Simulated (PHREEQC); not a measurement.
**Polishing slurry liquid**

A solution holds 0.0018 mol/kgw KOH, 0.016 mol/kgw Al(NO3)3 and 9e-05 mol/kgw H3BO3, at 25 °C. Closed to the air; pH follows from the charge balance.

Computed with PHREEQC (ion-association model, phreeqc.dat).

**Question.** Give the saturation index SI = log(IAP/K) of Gibbsite (Al(OH)3), Al(OH)3(a) (Al(OH)3), before anything precipitates. Which could form?

**Answer.** Gibbsite +2.43; Al(OH)3(a) -0.26. Supersaturated: Gibbsite. (pH 4.37.)
